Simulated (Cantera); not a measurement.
Standard-state values (1 bar) from the NASA 1993 polynomials, evaluated with Cantera. Values are per mole of reaction as written; species without (g) are pure solids or liquids, kept so even where they would boil at 1 bar.

CH2Cl2(g) + TiCl2 + H2(g) ⇌ TiCl4 + CH4(g)

| T (K) | ΔH° (kJ) | ΔS° (J/K) | ΔG° (kJ) | log10 K |
|---|---|---|---|---|
| 300 | [?] | [?] | [?] | [?] |
| 400 | -265.1 | -41.5 | -248.5 | 32.45 |
| 425 | [?] | [?] | [?] | [?] |
| 450 | -263.9 | -38.8 | -246.5 | 28.61 |
| 475 | -263.4 | -37.6 | -245.5 | 27.00 |
| 500 | -262.8 | -36.5 | -244.6 | 25.55 |
| 525 | -262.3 | -35.4 | -243.7 | 24.25 |
| 550 | [?] | [?] | [?] | [?] |

**Question.** What belongs in the gaps?

**Answer.** 
- 300, ΔH° (kJ): -267.8
- 300, ΔS° (J/K): -49.5
- 300, ΔG° (kJ): -253.0
- 300, log10 K: 44.05
- 425, ΔH° (kJ): -264.5
- 425, ΔS° (J/K): -40.1
- 425, ΔG° (kJ): -247.5
- 425, log10 K: 30.41
- 550, ΔH° (kJ): -261.8
- 550, ΔS° (J/K): -34.5
- 550, ΔG° (kJ): -242.8
- 550, log10 K: 23.06
